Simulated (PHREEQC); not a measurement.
PHREEQC input (ion-association model, phreeqc.dat):

```
SOLUTION 1
  temp 25
  units mol/kgw
  pH 7 charge
  P 0.058
  Na 0.174
  Cl 0.054
  K 0.054
END
```

Output:

```
Initial solution 1.

-----------------------------Solution composition------------------------------

	Elements           Molality       Moles

	Cl                5.400e-02   5.400e-02
	K                 5.400e-02   5.400e-02
	Na                1.740e-01   1.740e-01
	P                 5.800e-02   5.800e-02

----------------------------Description of solution----------------------------

                                       pH  =  11.958      Charge balance
                                       pe  =   4.000
    Specific Conductance (µS/cm,  25°C)  = 18764
                        Density (g/cm³)  =   1.01008
                               Volume (L)  =   1.00367
                        Activity of water  =   0.994
                 Ionic strength (mol/kgw)  =   3.715e-01
                       Mass of water (kg)  =   1.000e+00
                 Total alkalinity (eq/kg)  =   1.160e-01
                       Temperature (°C)  =  25.00
                  Electrical balance (eq)  =  -1.496e-11
 Percent error, 100*(Cat-|An|)/(Cat+|An|)  =  -0.00
                               Iterations  =  11
                                  Total H  = 1.110403e+02
                                  Total O  = 5.575213e+01

----------------------------Distribution of species----------------------------

                                               Log       Log       Log    mole V
   Species          Molality    Activity  Molality  Activity     Gamma  cm³/mol

   OH-             1.392e-02   9.137e-03    -1.856    -2.039    -0.183     -3.16
   H+              1.422e-12   1.101e-12   -11.847   -11.958    -0.111      0.00
   H2O             5.551e+01   9.940e-01     1.744    -0.003     0.000     18.07
Cl            5.400e-02
   Cl-             5.400e-02   3.620e-02    -1.268    -1.441    -0.174     18.60
H(0)          1.576e-35
   H2              7.880e-36   8.584e-36   -35.103   -35.066     0.037     28.61
K             5.400e-02
   K+              5.370e-02   3.571e-02    -1.270    -1.447    -0.177      9.47
   KHPO4-          2.956e-04   2.096e-04    -3.529    -3.679    -0.149     39.08
Na            1.740e-01
   Na+             1.730e-01   1.251e-01    -0.762    -0.903    -0.141     -0.74
   NaHPO4-         1.036e-03   7.343e-04    -2.985    -3.134    -0.149     60.02
   NaOH            1.049e-13   1.143e-13   -12.979   -12.942     0.037     (0)
O(0)          1.026e-22
   O2              5.132e-23   5.590e-23   -22.290   -22.253     0.037     30.40
P             5.800e-02
   PO4-3           4.408e-02   1.232e-03    -1.356    -2.909    -1.554    -18.70
   HPO4-2          1.259e-02   3.010e-03    -1.900    -2.521    -0.621      8.89
   NaHPO4-         1.036e-03   7.343e-04    -2.985    -3.134    -0.149     60.02
   KHPO4-          2.956e-04   2.096e-04    -3.529    -3.679    -0.149     39.08
   H2PO4-          7.529e-08   5.338e-08    -7.123    -7.273    -0.149     34.17
   H3PO4           7.944e-18   8.654e-18   -17.100   -17.063     0.037     47.41

------------------------------Saturation indices-------------------------------

  Phase               SI** log IAP   log K(298 K,   1 atm)

  H2(g)           -31.97    -35.07   -3.10  H2
  H2O(g)           -1.51     -0.00    1.50  H2O
  Halite           -3.91     -2.34    1.57  NaCl
  O2(g)           -19.36    -22.25   -2.89  O2
  Sylvite          -3.79     -2.89    0.90  KCl

**For a gas, SI = log10(fugacity). Fugacity = pressure * phi / 1 atm.
  For ideal gases, phi = 1.
```

No solid was allowed to form. Species that the database lacks are ignored. Rows of some solids may be left out of the saturation table. The pe isn't typed and stays at its default of 4, so the indices of metals, sulfur and redox gases mean little.
